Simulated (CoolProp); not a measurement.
The fluid at 296.49 K and 0.0134 MPa expands adiabatically to 0.000955 MPa with isentropic efficiency 0.7. The same conditions are run with several fluids, on thermodynamics alone (safety and materials aside).

The numbers come from the reference Helmholtz-energy equation of state of each fluid (acetone: Lemmon 2006; CF4 (R14): Platzer 1990; R143a: Lemmon and Jacobsen 2000; isobutene: Lemmon 2005) in CoolProp. The equations of Platzer and Polt are older, rougher fits.

Question: Rank acetone, CF4 (R14), R143a, isobutene by work (kJ/kg), highest first.

Answer: isobutene (71.2), acetone (67.7), R143a (46.8), CF4 (R14) (42.8)

| fluid | final temperature (K) | final density (kg/m³) |
|---|---|---|
| acetone | 238.6 | 0.0280 |
| CF4 (R14) | 229.4 | 0.0441 |
| R143a | 242.4 | 0.0398 |
| isobutene | 248.1 | 0.0260 |
